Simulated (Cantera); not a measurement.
An adiabatic, constant-volume homogeneous reactor starts with C₂H₄ : O₂ : N₂ = 1 : 6.25 : 23.5 (molar parts), at 1798 K and 0.237 atm. Integrator tolerance rtol = 1e-08.

Model: GRI-Mech 3.0 (53 species, 325 reactions), integrated in Cantera. GRI-Mech 3.0 was tuned for natural gas; its chemistry of ethylene as a main component is partial and can be far from experiment.

Q: What does this change do: 0.094 parts H2 added?

A: 
```tsv
quantity	before	after
time of steepest temperature rise	61.7 µs	58.3 µs
temperature at 1.00 s	2665 K	2671 K
equilibrium temperature	2665 K	2671 K
x(C₂H₄) at 1.00 s	<1e-12 (gas-phase equilibrium <1e-12)	<1e-12 (gas-phase equilibrium <1e-12)
x(O₂) at 1.00 s	0.0936 (gas-phase equilibrium 0.0936)	0.0920 (gas-phase equilibrium 0.0920)
x(OH) at 1.00 s	0.0173 (gas-phase equilibrium 0.0173)	0.0178 (gas-phase equilibrium 0.0178)
x(CO) at 1.00 s	0.0198 (gas-phase equilibrium 0.0198)	0.0202 (gas-phase equilibrium 0.0202)
x(CH₂O) at 1.00 s	9.73e-12 (gas-phase equilibrium 9.73e-12)	1.07e-11 (gas-phase equilibrium 1.07e-11)
x(CH₄) at 1.00 s	<1e-12 (gas-phase equilibrium <1e-12)	<1e-12 (gas-phase equilibrium <1e-12)
```

Q: What does this change do: constant pressure in place of constant volume?

A: 
```
quantity                                                              before                                      after
---------------------------------  -----------------------------------------  -----------------------------------------
time of steepest temperature rise                                    61.7 µs                                    63.4 µs
temperature at 1.00 s                                                 2665 K                                     2558 K
equilibrium temperature                                               2665 K                                     2558 K
x(C₂H₄) at 1.00 s                      <1e-12 (gas-phase equilibrium <1e-12)      <1e-12 (gas-phase equilibrium <1e-12)
x(O₂) at 1.00 s                        0.0936 (gas-phase equilibrium 0.0936)      0.0955 (gas-phase equilibrium 0.0955)
x(OH) at 1.00 s                        0.0173 (gas-phase equilibrium 0.0173)      0.0146 (gas-phase equilibrium 0.0146)
x(CO) at 1.00 s                        0.0198 (gas-phase equilibrium 0.0198)      0.0158 (gas-phase equilibrium 0.0158)
x(CH₂O) at 1.00 s                  9.73e-12 (gas-phase equilibrium 9.73e-12)  4.09e-12 (gas-phase equilibrium 4.09e-12)
x(CH₄) at 1.00 s                       <1e-12 (gas-phase equilibrium <1e-12)      <1e-12 (gas-phase equilibrium <1e-12)
```
